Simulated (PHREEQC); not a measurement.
Dissolve 120 mmol/kgw CdCl2, 130 mmol/kgw NaOH and 53 mmol/kgw H2SO4 at 90 °C. Closed to the air; pH follows from the charge balance.

Computed with PHREEQC (ion-association model, wateq4f.dat).

Question: Give the saturation index SI = log(IAP/K) of Halite (NaCl), CdOHCl (CdOHCl), Mirabilite (Na2SO4:10H2O), before anything precipitates. Which could form?

Answer: Halite -3.82; CdOHCl +2.49; Mirabilite -5.68. Supersaturated: CdOHCl. (pH 8.54.)

Away from 25 °C the constants follow the database's enthalpies or fits; those with neither stay at their 25 °C values.
